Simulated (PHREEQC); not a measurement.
A solution holds 1 mol/kgw Na2SO4, 0.083 mol/kgw SrCl2 and 1.2 mol/kgw LiCl, at 25 °C. Closed to the air; pH follows from the charge balance.

Equilibrium calculation in PHREEQC: Pitzer model, pitzer.dat.

```yaml
ionic_strength: 4.45 mol/kgw
activity_of_water: 0.910
density: 1.143 g/cm³
osmotic_coefficient: 0.927
```

| species | molality | activity | log γ |
|---|---|---|---|
| Na+ | 2.00 | 1.45 | -0.140 |
| Cl- | 1.37 | 0.797 | -0.234 |
| Li+ | 1.20 | 1.40 | 0.067 |
| SO4-2 | 1.00 | 0.0189 | -1.723 |
| Sr+2 | 0.0830 | 0.0136 | -0.785 |
| OH- | 4.73e-7 | 1.43e-7 | -0.519 |
| HSO4- | 4.07e-7 | 1.16e-7 | -0.545 |
| H+ | 6.53e-8 | 6.44e-8 | -0.006 |

No solid was allowed to form. The solution is supersaturated, for example in Celestite, so a real one may precipitate; this is no full list.
